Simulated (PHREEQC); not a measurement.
PHREEQC input (ion-association model, phreeqc.dat):

```
SOLUTION 1
  temp 20
  units mol/kgw
  pH 7 charge
  S(6) 0.079
  Cl 0.0115
  Al 0.0011
  Mg 0.0041
END
```

Output (species under 1e-10 mol/kgw left out):

```
Initial solution 1.

-----------------------------Solution composition------------------------------

	Elements           Molality       Moles

	Al                1.100e-03   1.100e-03
	Cl                1.150e-02   1.150e-02
	Mg                4.100e-03   4.100e-03
	S(6)              7.900e-02   7.900e-02

----------------------------Description of solution----------------------------

                                       pH  =   1.090      Charge balance
                                       pe  =   4.000
    Specific Conductance (µS/cm,  20°C)  = 30089
                        Density (g/cm³)  =   1.00370
                               Volume (L)  =   1.00457
                        Activity of water  =   0.997
                 Ionic strength (mol/kgw)  =   1.281e-01
                       Mass of water (kg)  =   1.000e+00
                 Total alkalinity (eq/kg)  =  -1.580e-01
                       Temperature (°C)  =  20.00
                  Electrical balance (eq)  =   4.237e-13
 Percent error, 100*(Cat-|An|)/(Cat+|An|)  =   0.00
                               Iterations  =  14
                                  Total H  = 1.111704e+02
                                  Total O  = 5.582222e+01

----------------------------Distribution of species----------------------------

                                               Log       Log       Log    mole V
   Species          Molality    Activity  Molality  Activity     Gamma  cm³/mol

   H+              9.966e-02   8.137e-02    -1.001    -1.090    -0.088      0.00
   H2O             5.551e+01   9.967e-01     1.744    -0.001     0.000     18.05
Al            1.100e-03
   AlSO4+          7.520e-04   5.725e-04    -3.124    -3.242    -0.118     (0)
   Al+3            1.900e-04   3.063e-05    -3.721    -4.514    -0.793    -40.72
   Al(SO4)2-       1.466e-04   1.116e-04    -3.834    -3.952    -0.118     (0)
   AlHSO4+2        1.132e-05   3.965e-06    -4.946    -5.402    -0.456     (0)
   AlOH+2          7.447e-09   2.683e-09    -8.128    -8.571    -0.443    -26.89
Cl            1.150e-02
   Cl-             1.150e-02   8.628e-03    -1.939    -2.064    -0.125     18.20
Mg            4.100e-03
   Mg+2            2.760e-03   1.063e-03    -2.559    -2.974    -0.415    -20.91
   MgSO4           1.340e-03   1.380e-03    -2.873    -2.860     0.013      5.63
S(6)          7.900e-02
   HSO4-           5.833e-02   4.488e-02    -1.234    -1.348    -0.114     40.19
   SO4-2           1.827e-02   6.313e-03    -1.738    -2.200    -0.462     14.97
   MgSO4           1.340e-03   1.380e-03    -2.873    -2.860     0.013      5.63
   AlSO4+          7.520e-04   5.725e-04    -3.124    -3.242    -0.118     (0)
   Al(SO4)2-       1.466e-04   1.116e-04    -3.834    -3.952    -0.118     (0)
   AlHSO4+2        1.132e-05   3.965e-06    -4.946    -5.402    -0.456     (0)

------------------------------Saturation indices-------------------------------

  Phase               SI** log IAP   log K(293 K,   1 atm)

  Al(OH)3(a)      -12.38     -1.25   11.13  Al(OH)3
  Gibbsite         -9.64     -1.25    8.40  Al(OH)3
  H2(g)           -10.22    -13.31   -3.09  H2
  H2O(g)           -1.64     -0.00    1.63  H2O
  O2(g)           -64.56    -67.41   -2.85  O2

**For a gas, SI = log10(fugacity). Fugacity = pressure * phi / 1 atm.
  For ideal gases, phi = 1.
```

No solid was allowed to form. Complexes and solids missing from the database can't appear. Rows of some solids may be left out of the saturation table. The pe isn't typed and stays at its default of 4, so the indices of metals, sulfur and redox gases mean little.
